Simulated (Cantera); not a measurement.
What does this Cantera script print?

```python
import numpy as np
import cantera as ct

gas_names = """
    F FO FO2 F2 F2O FS2F,fluorodisu H HF HOF HO2 HSO3F H2 H2F2 H2O H2O2 H2S H2SO4 H3F3 H4F4 H5F5 H6F6
    H7F7 O OH O2 O3 S SF SF2 SF3 SF4 SF5 SF6 SH SO SOF2 SO2 SO2F2 SO3 S2 S2F2,thiothiony S2O S8
""".split()
cond_names = """
    H2O(s) H2O(L) H2SO4(L) S(cr1) S(cr2) S(L)
""".split()


# ... load() reads the species with a 1 bar reference pressure and builds the phases ...
atoms = {
    'SF6': {'S': 1, 'F': 6},
    'H2': {'H': 2},
    'O2': {'O': 2},
}
top_T = {}  # K; cautious upper limits of use, not melting points


# ... equilibrate(T, P, feed) seeds the gas with the atoms and calls Mixture.equilibrate('TP', solver="vcs", rtol=1e-11, max_steps=5000) ...
results = []
T = 773.15  # K
P = 1000  # Pa
for m in [0.081, 0.18, 0.39, 0.84, 1.8, 4, 8.8]:
    feed = {'SF6': 1, 'H2': 5.6, 'O2': m}  # mol
    mix = equilibrate(T, P, feed)
    results.append((T, P, feed, dict(zip(mix.species_names, mix.species_moles))))

top = {s: max(r[3][s] / sum(r[3][g] for g in gas_names) for r in results) for s in gas_names}
cols = sorted((s for s in top if top[s] > 1e-06), key=lambda s: -top[s])[:7]
seen = [c for c in cond_names if any(r[3].get(c, 0) > 1e-12 for r in results)]
print("log10 of partial pressures in bar; condensed amounts in mol")
print(f"{'n(O2)':>10s}" + "".join(f"{s[:9]:>10s}" for s in cols + seen))
for T, P, feed, n in results:
    ng = sum(n[g] for g in gas_names)
    print(f"{feed['O2']:10.4g}" + "".join(f"{np.log10(max(n[s] / ng * P / 1e5, 1e-99)):10.3f}" for s in cols)
          + "".join(f"{n.get(c, 0):10.4g}" for c in seen))
```

It prints:

```
log10 of partial pressures in bar; condensed amounts in mol
     n(O2)        HF        O2       H2O        H2       H2S       SO3       SO2
     0.081    -2.156   -29.585    -3.725    -2.777    -2.935   -25.659   -12.627
      0.18    -2.156   -28.762    -3.378    -2.841    -2.935   -24.361   -11.740
      0.39    -2.156   -27.732    -3.042    -3.021    -2.935   -22.636   -10.530
      0.84    -2.159   -24.324    -2.713    -4.395    -2.989   -16.204    -5.802
       1.8    -2.191   -21.936    -2.578    -5.453    -3.849   -12.424    -3.216
         4    -2.262    -2.905    -2.625   -15.017   -32.749    -3.214    -3.522
       8.8    -2.418    -2.410    -2.781   -15.420   -33.984    -3.303    -3.858
```

Cantera equilibrium calculation (NASA polynomials, part measured and part estimated; ideal gas, pure solids and liquids). Gases not in the tables: S3 to S7.
